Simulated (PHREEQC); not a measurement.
Predominance of Fe at 40 °C: total Fe 0.001 mol/kgw, in an inert sodium salt; pH is set by adding NaOH or an inert acid, and the ionic strength runs from 0.013 to 0.46 mol/kgw over the map. No CO2 enters from the air. The second axis is pe, inside the stability field of water, with full redox equilibrium. The run lets Hematite, Magnetite precipitate or redissolve, and no other solid.  Each point names the form that holds most of the Fe.

The numbers come from PHREEQC with the ion-association model, wateq4f.dat.

Problem. Which form predominates at each of these points? (1) pH 2, pe 2 (Eh 0.12 V); (2) pH 8, pe 9 (Eh 0.56 V); (3) pH 11, pe -9 (Eh -0.56 V); (4) pH 9, pe -3 (Eh -0.19 V); (5) pH 7, pe -5 (Eh -0.31 V); (6) pH 2, pe 0 (Eh 0.00 V).

Solution. (1) Fe+2; (2) Hematite (solid); (3) Magnetite (solid); (4) Hematite (solid); (5) Magnetite (solid); (6) Fe+2.

Phases and species missing from the database can't appear, and slow reactions may keep a real system off this map. Constants without temperature data keep their 25 °C values here. Solid Fe(OH)2 and iron metal are not in the database.
